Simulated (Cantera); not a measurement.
Input: 1 mol Al₂O₃, a varied amount of MgO, 0.14 mol H₂O, equilibrated at 1648.15 K and 0.0133 bar.

Cantera equilibrium calculation (NASA polynomials, part measured and part estimated; ideal gas, pure solids and liquids). Candidate condensed phases: Al, Al₂O₃, H₂O, Mg, MgAl₂O₄, MgO, Mg(OH)₂; 25 gas species. Mutual solubility and eutectic melting of coexisting phases are not modelled. Condensed phases not in the tables: alloys, solid solutions and most ternary compounds. Equilibrium is a limit: real reactors are often held back by kinetics, nucleation or transport.

Question: At 1.8 mol MgO, list the 5 most abundant gas species with their mole fractions, and the condensed phases.

Answer: H₂O 0.995, H₂ 0.00281, O₂ 0.00125, OH 0.000652, H 4.09e-5. Condensed: MgAl₂O₄(s) + MgO(s).
